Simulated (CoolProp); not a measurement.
A single-stage vapour-compression cycle with R1234ze(E): evaporating at 220.15 K (dew point), condensing at 250.15 K (bubble point), superheat 8 K, subcooling 5 K, compressor efficiency 0.6, no pressure losses. Each further row changes one setting.

The numbers come from the reference Helmholtz-energy equation of state, Thol 2016 in CoolProp.

```json
[
 {"case": "as stated", "cooling COP": "4.07", "pressure ratio": "4.86", "discharge temperature (K)": "286.9", "refrigerating effect (kJ/kg)": "189", "volumetric capacity (kJ/m³)": "200"},
 {"case": "evaporating temperature 225.15 K", "cooling COP": "5.09", "pressure ratio": "3.60", "discharge temperature (K)": "281.2", "refrigerating effect (kJ/kg)": "…", "volumetric capacity (kJ/m³)": "…"},
 {"case": "condensing temperature 245.15 K", "cooling COP": "…", "pressure ratio": "…", "discharge temperature (K)": "…", "refrigerating effect (kJ/kg)": "195", "volumetric capacity (kJ/m³)": "207"},
 {"case": "subcooling 10 K", "cooling COP": "4.20", "pressure ratio": "4.86", "discharge temperature (K)": "286.9", "refrigerating effect (kJ/kg)": "195", "volumetric capacity (kJ/m³)": "207"},
 {"case": "superheat 18 K", "cooling COP": "4.05", "pressure ratio": "4.86", "discharge temperature (K)": "298.1", "refrigerating effect (kJ/kg)": "…", "volumetric capacity (kJ/m³)": "199"},
 {"case": "compressor efficiency 0.5", "cooling COP": "3.39", "pressure ratio": "4.86", "discharge temperature (K)": "297.5", "refrigerating effect (kJ/kg)": "189", "volumetric capacity (kJ/m³)": "200"}
]
```

### Question
Fill in the missing entries.

### Answer

- evaporating temperature 225.15 K, refrigerating effect (kJ/kg): 193
- evaporating temperature 225.15 K, volumetric capacity (kJ/m³): 270
- condensing temperature 245.15 K, cooling COP: 4.97
- condensing temperature 245.15 K, pressure ratio: 3.85
- condensing temperature 245.15 K, discharge temperature (K): 278.2
- superheat 18 K, refrigerating effect (kJ/kg): 197
